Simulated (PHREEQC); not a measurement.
PHREEQC input (ion-association model, phreeqc.dat):

```
SOLUTION 1
  temp 20
  units mg/L
  pH 2.93
  pe 8.9
  Na 498
  K 19.4
  Ca 195
  Mg 441
  Cl 581 charge
  S(6) 2510 as SO4
  Fe(3) 0.557
  Si 12 as SiO2
  B 0.472
END
```

Output:

```
Initial solution 1.

-----------------------------Solution composition------------------------------

	Elements           Molality       Moles

	B                 4.385e-05   4.385e-05
	Ca                4.886e-03   4.886e-03
	Cl                1.828e-02   1.828e-02  Charge balance
	Fe(3)             1.002e-05   1.002e-05
	K                 4.983e-04   4.983e-04
	Mg                1.822e-02   1.822e-02
	Na                2.175e-02   2.175e-02
	S(6)              2.624e-02   2.624e-02
	Si                2.006e-04   2.006e-04

----------------------------Description of solution----------------------------

                                       pH  =   2.930
                                       pe  =   8.900
    Specific Conductance (µS/cm,  20°C)  = 4995
                        Density (g/cm³)  =   1.00219
                               Volume (L)  =   1.00215
                        Activity of water  =   0.999
                 Ionic strength (mol/kgw)  =   8.450e-02
                       Mass of water (kg)  =   1.000e+00
                 Total alkalinity (eq/kg)  =  -2.294e-03
                       Temperature (°C)  =  20.00
                  Electrical balance (eq)  =   1.388e-17
 Percent error, 100*(Cat-|An|)/(Cat+|An|)  =   0.00
                               Iterations  =   9
                                  Total H  = 1.110156e+02
                                  Total O  = 5.561211e+01

----------------------------Distribution of species----------------------------

                                               Log       Log       Log    mole V
   Species          Molality    Activity  Molality  Activity     Gamma  cm³/mol

   H+              1.410e-03   1.175e-03    -2.851    -2.930    -0.079      0.00
   OH-             7.500e-12   5.818e-12   -11.125   -11.235    -0.110     -4.00
   H2O             5.551e+01   9.986e-01     1.744    -0.001     0.000     18.05
B             4.385e-05
   H3BO3           4.385e-05   4.471e-05    -4.358    -4.350     0.008     38.83
   H2BO3-          2.519e-11   1.996e-11   -10.599   -10.700    -0.101     (0)
Ca            4.886e-03
   Ca+2            3.348e-03   1.382e-03    -2.475    -2.860    -0.384    -17.58
   CaSO4           1.524e-03   1.554e-03    -2.817    -2.809     0.008      7.30
   CaHSO4+         1.414e-05   1.120e-05    -4.850    -4.951    -0.101     (0)
   CaOH+           2.460e-13   1.949e-13   -12.609   -12.710    -0.101     (0)
Cl            1.828e-02
   Cl-             1.828e-02   1.426e-02    -1.738    -1.846    -0.108     18.14
   FeCl+2          8.325e-08   3.327e-08    -7.080    -7.478    -0.398     (0)
   FeCl2+          3.132e-09   2.490e-09    -8.504    -8.604    -0.100     (0)
   FeCl3           3.484e-12   3.552e-12   -11.458   -11.450     0.008     (0)
Fe(3)         1.002e-05
   FeSO4+          7.345e-06   5.840e-06    -5.134    -5.234    -0.100     (0)
   Fe(SO4)2-       1.038e-06   8.228e-07    -5.984    -6.085    -0.101     (0)
   FeOH+2          9.237e-07   3.691e-07    -6.034    -6.433    -0.398     (0)
   Fe+3            4.680e-07   9.075e-08    -6.330    -7.042    -0.712     (0)
   Fe(OH)2+        1.071e-07   8.567e-08    -6.970    -7.067    -0.097     (0)
   FeCl+2          8.325e-08   3.327e-08    -7.080    -7.478    -0.398     (0)
   FeHSO4+2        4.688e-08   1.848e-08    -7.329    -7.733    -0.404     (0)
   FeCl2+          3.132e-09   2.490e-09    -8.504    -8.604    -0.100     (0)
   Fe2(OH)2+4      1.875e-10   4.525e-12    -9.727   -11.344    -1.617     (0)
   Fe(OH)3         7.371e-12   7.515e-12   -11.132   -11.124     0.008     (0)
   FeCl3           3.484e-12   3.552e-12   -11.458   -11.450     0.008     (0)
   Fe3(OH)4+5      4.359e-14   1.295e-16   -13.361   -15.888    -2.527     (0)
   Fe(OH)4-        5.938e-18   4.749e-18   -17.226   -17.323    -0.097     (0)
H(0)          3.196e-27
   H2              1.598e-27   1.629e-27   -26.796   -26.788     0.008     28.61
K             4.983e-04
   K+              4.786e-04   3.724e-04    -3.320    -3.429    -0.109      9.04
   KSO4-           1.967e-05   1.573e-05    -4.706    -4.803    -0.097     34.20
Mg            1.822e-02
   Mg+2            1.163e-02   4.972e-03    -1.934    -2.303    -0.369    -21.02
   MgSO4           6.587e-03   6.717e-03    -2.181    -2.173     0.008      5.63
   MgOH+           1.195e-11   9.694e-12   -10.923   -11.013    -0.091     (0)
Na            2.175e-02
   Na+             2.109e-02   1.679e-02    -1.676    -1.775    -0.099     -1.40
   NaSO4-          6.693e-04   5.352e-04    -3.174    -3.271    -0.097     16.16
   NaOH            9.580e-24   9.769e-24   -23.019   -23.010     0.008     (0)
O(0)          0.000e+00
   O2              0.000e+00   0.000e+00   -40.455   -40.446     0.008     29.98
S(6)          2.624e-02
   SO4-2           1.657e-02   6.569e-03    -1.781    -2.183    -0.402     14.73
   MgSO4           6.587e-03   6.717e-03    -2.181    -2.173     0.008      5.63
   CaSO4           1.524e-03   1.554e-03    -2.817    -2.809     0.008      7.30
   HSO4-           8.510e-04   6.743e-04    -3.070    -3.171    -0.101     40.14
   NaSO4-          6.693e-04   5.352e-04    -3.174    -3.271    -0.097     16.16
   KSO4-           1.967e-05   1.573e-05    -4.706    -4.803    -0.097     34.20
   CaHSO4+         1.414e-05   1.120e-05    -4.850    -4.951    -0.101     (0)
   FeSO4+          7.345e-06   5.840e-06    -5.134    -5.234    -0.100     (0)
   Fe(SO4)2-       1.038e-06   8.228e-07    -5.984    -6.085    -0.101     (0)
   FeHSO4+2        4.688e-08   1.848e-08    -7.329    -7.733    -0.404     (0)
Si            2.006e-04
   H4SiO4          2.006e-04   2.045e-04    -3.698    -3.689     0.008     52.53
   H3SiO4-         2.740e-11   2.145e-11   -10.562   -10.669    -0.106     28.07
   H2SiO4-2        2.171e-21   8.878e-22   -20.663   -21.052    -0.388     (0)

------------------------------Saturation indices-------------------------------

  Phase               SI** log IAP   log K(293 K,   1 atm)

  Chalcedony       -0.08     -3.69   -3.61  SiO2
  Chrysotile      -29.54      3.29   32.83  Mg3Si2O5(OH)4
  Fe(OH)3(a)       -3.15      1.75    4.89  Fe(OH)3
  Goethite          2.57      1.75   -0.82  FeOOH
  Gypsum           -0.46     -5.04   -4.58  CaSO4:2H2O
  H2(g)           -23.70    -26.79   -3.09  H2
  H2O(g)           -1.63     -0.00    1.63  H2O
  Halite           -5.19     -3.62    1.57  NaCl
  Hematite          7.12      3.49   -3.62  Fe2O3
  Jarosite-K       -2.53    -11.34   -8.82  KFe3(SO4)2(OH)6
  O2(g)           -37.59    -40.45   -2.85  O2
  Quartz            0.37     -3.69   -4.06  SiO2
  Sepiolite       -19.85     -3.95   15.89  Mg2Si3O7.5OH:3H2O
  Sepiolite(d)    -22.61     -3.95   18.66  Mg2Si3O7.5OH:3H2O
  SiO2(a)          -0.93     -3.69   -2.75  SiO2
  Sylvite          -6.15     -5.27    0.87  KCl
  Talc            -26.06     -4.08   21.98  Mg3Si4O10(OH)2

**For a gas, SI = log10(fugacity). Fugacity = pressure * phi / 1 atm.
  For ideal gases, phi = 1.
```

This is a speciation only: nothing precipitates in the calculation. Saturation is exceeded, for instance for Hematite (slow to form), Goethite (slow to form); the values hold only as long as no solid forms. Rows of some solids may be left out of the saturation table.
